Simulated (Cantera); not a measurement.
Source: NASA polynomial tables (part measured, part estimated), evaluated in Cantera. Values are per mole of reaction as written; species without (g) are pure solids or liquids, kept so even where they would boil at 1 bar. NbO: taken at fixed stoichiometry.

Task: Between 300 and 1250 K, where is each reaction favourable under standard conditions?
- 6 NO₂(g) + 8 NbO = 4 Nb₂O₅ + 3 N₂(g)

Result: 
- 6 NO₂(g) + 8 NbO = 4 Nb₂O₅ + 3 N₂(g): ΔG° is -4241 kJ at 300 K and -3651 kJ at 1250 K; it stays negative (K > 1). ΔH° is -4377 kJ and ΔS° -581 J/K at 1250 K.
